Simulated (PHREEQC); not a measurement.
Acid rinse or clean

Make-up at 20 °C: 0.0035 mol HF, 0.0086 mol FeCl3 and 0.0014 mol K2SO4 per kg of water. Closed to the air; pH follows from the charge balance.

The numbers come from PHREEQC with the ion-association model, phreeqc.dat.

Give the saturation index SI = log(IAP/K) of Sylvite (KCl), Jarosite-K (KFe3(SO4)2(OH)6), Goethite (FeOOH), Hematite (Fe2O3), Fe(OH)3(a) (Fe(OH)3), before anything precipitates. Which could form?

Sylvite -5.19; Jarosite-K +2.91; Goethite +4.62; Hematite +11.22; Fe(OH)3(a) -1.09. Supersaturated: Jarosite-K, Goethite, Hematite. (pH 2.36.)

Fluoro complexes past AlF4- and FeF3 are missing from the database.
